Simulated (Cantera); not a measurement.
An isothermal, constant-pressure homogeneous reactor starts with CH4 : H2 : CO2 : N2 = 0.011 : 1 : 0.013 : 0.012 (molar parts), at 1725 K and 19000 Pa.

Cantera simulation using GRI-Mech 3.0 (53 species, 325 reactions); the numbers are that mechanism's predictions, not measurements.

### Question
Predict: x(CH4) at 200 s; x(H2) at 200 s; x(CO2) at 200 s; x(CH2CO) at 200 s; x(CO) at 200 s.

### Answer
| Property | Result |
|---|---|
| x(CH4) at 200 s | 0.000393 (gas-phase equilibrium 1.60e-7) |
| x(H2) at 200 s | 0.963 (gas-phase equilibrium 0.964) |
| x(CO2) at 200 s | 1.89e-5 (gas-phase equilibrium 1.26e-5) |
| x(CH2CO) at 200 s | 2.36e-9 (gas-phase equilibrium <1e-12) |
| x(CO) at 200 s | 0.0216 (gas-phase equilibrium 0.0227) |
